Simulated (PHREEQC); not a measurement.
Part of a PHREEQC output (ion-association model, wateq4f.dat) (species under 1e-09 mol/kgw left out):

```
Initial solution 1.

-----------------------------Solution composition------------------------------

	Elements           Molality       Moles

	Br                4.289e-06   4.289e-06
	Ca                5.625e-03   5.625e-03
	Cl                7.914e-03   7.914e-03
	Cu(2)             2.964e-06   2.964e-06
	K                 7.688e-05   7.688e-05
	Li                3.928e-05   3.928e-05
	Mg                3.083e-03   3.083e-03
	N(5)              4.153e-04   4.153e-04
	Na                5.056e-03   5.056e-03
	S(6)              1.314e-02   1.314e-02

----------------------------Description of solution----------------------------

                                       pH  =   2.280
                                       pe  =   8.200
                        Activity of water  =   0.999
                 Ionic strength (mol/kgw)  =   3.981e-02
                       Mass of water (kg)  =   1.000e+00
                 Total alkalinity (eq/kg)  =  -8.371e-03
                       Temperature (°C)  =  20.00
                  Electrical balance (eq)  =  -3.653e-03
 Percent error, 100*(Cat-|An|)/(Cat+|An|)  =  -7.20
                               Iterations  =   4
                                  Total H  = 1.110208e+02
                                  Total O  = 5.556003e+01

----------------------------Distribution of species----------------------------

                                               Log       Log       Log    mole V
   Species          Molality    Activity  Molality  Activity     Gamma  cm³/mol

   H+              6.075e-03   5.248e-03    -2.216    -2.280    -0.064      0.00
   H2O             5.551e+01   9.993e-01     1.744    -0.000     0.000     18.05
Br            4.289e-06
   Br-             4.289e-06   3.583e-06    -5.368    -5.446    -0.078     (0)
Ca            5.625e-03
   Ca+2            4.013e-03   2.022e-03    -2.397    -2.694    -0.298     (0)
   CaSO4           1.558e-03   1.572e-03    -2.807    -2.804     0.004     (0)
   CaHSO4+         5.452e-05   4.555e-05    -4.263    -4.341    -0.078     (0)
Cl            7.914e-03
   Cl-             7.914e-03   6.559e-03    -2.102    -2.183    -0.082     (0)
   CuCl+           1.774e-08   1.476e-08    -7.751    -7.831    -0.080     (0)
Cu(2)         2.964e-06
   Cu+2            2.091e-06   1.072e-06    -5.680    -5.970    -0.290     (0)
   CuSO4           8.560e-07   8.638e-07    -6.068    -6.064     0.004     (0)
   CuCl+           1.774e-08   1.476e-08    -7.751    -7.831    -0.080     (0)
K             7.688e-05
   K+              7.494e-05   6.211e-05    -4.125    -4.207    -0.082     (0)
   KSO4-           1.938e-06   1.632e-06    -5.713    -5.787    -0.075     (0)
Li            3.928e-05
   Li+             3.858e-05   3.265e-05    -4.414    -4.486    -0.072     (0)
   LiSO4-          6.939e-07   5.824e-07    -6.159    -6.235    -0.076     (0)
Mg            3.083e-03
   Mg+2            2.159e-03   1.110e-03    -2.666    -2.955    -0.289     (0)
   MgSO4           9.241e-04   9.326e-04    -3.034    -3.030     0.004     (0)
N(5)          4.153e-04
   NO3-            4.153e-04   3.420e-04    -3.382    -3.466    -0.084     (0)
Na            5.056e-03
   Na+             4.958e-03   4.152e-03    -2.305    -2.382    -0.077     (0)
   NaSO4-          9.777e-05   8.234e-05    -4.010    -4.084    -0.075     (0)
S(6)          1.314e-02
   SO4-2           8.263e-03   4.086e-03    -2.083    -2.389    -0.306     (0)
   HSO4-           2.242e-03   1.874e-03    -2.649    -2.727    -0.078     (0)
   CaSO4           1.558e-03   1.572e-03    -2.807    -2.804     0.004     (0)
   MgSO4           9.241e-04   9.326e-04    -3.034    -3.030     0.004     (0)
   NaSO4-          9.777e-05   8.234e-05    -4.010    -4.084    -0.075     (0)
   CaHSO4+         5.452e-05   4.555e-05    -4.263    -4.341    -0.078     (0)
   KSO4-           1.938e-06   1.632e-06    -5.713    -5.787    -0.075     (0)
   CuSO4           8.560e-07   8.638e-07    -6.068    -6.064     0.004     (0)
   LiSO4-          6.939e-07   5.824e-07    -6.159    -6.235    -0.076     (0)

------------------------------Saturation indices-------------------------------

  Phase               SI** log IAP   log K(293 K,   1 atm)

  Antlerite       -19.47    -11.18    8.29  Cu3(OH)4SO4
  Atacamite       -14.86     -7.28    7.57  Cu2(OH)3Cl
  Brochantite     -27.93    -12.59   15.34  Cu4(OH)6SO4
  Brucite         -15.57      1.60   17.18  Mg(OH)2
  Chalcanthite     -5.70     -8.36   -2.66  CuSO4:5H2O
  Cu(OH)2         -10.24     -1.41    8.83  Cu(OH)2
  Cu2(OH)3NO3     -18.02     -8.57    9.46  Cu2(OH)3NO3
  CuOCuSO4        -21.74     -9.77   11.97  CuO:CuSO4
  CuSO4           -11.60     -8.36    3.24  CuSO4
  Epsomite         -3.17     -5.35   -2.18  MgSO4:7H2O
  Gypsum           -0.50     -5.08   -4.58  CaSO4:2H2O
  H2(g)           -20.96    -24.09   -3.13  H2
  H2O(g)           -1.64     -0.00    1.64  H2O
  Halite           -6.14     -4.56    1.57  NaCl
  Langite         -29.87    -12.59   17.29  Cu4(OH)6SO4:H2O
  Melanothallite  -14.22    -10.34    3.88  CuCl2
  Mirabilite       -5.80     -7.15   -1.35  Na2SO4:10H2O
  O2(g)           -42.99    -45.85   -2.85  O2
  Portlandite     -21.32      1.87   23.19  Ca(OH)2
  Tenorite         -9.22     -1.41    7.81  CuO
  Thenardite       -6.98     -7.15   -0.17  Na2SO4

**For a gas, SI = log10(fugacity). Fugacity = pressure * phi / 1 atm.
  For ideal gases, phi = 1.
```

Task: What share of the Na does its main species hold, and what mean charge does dissolved Na carry?

Result: Na+ holds 98 % of the Na; over all its species the charge per Na is 0.96.

Precipitation was switched off in this run. Rows of some solids may be left out of the saturation table.
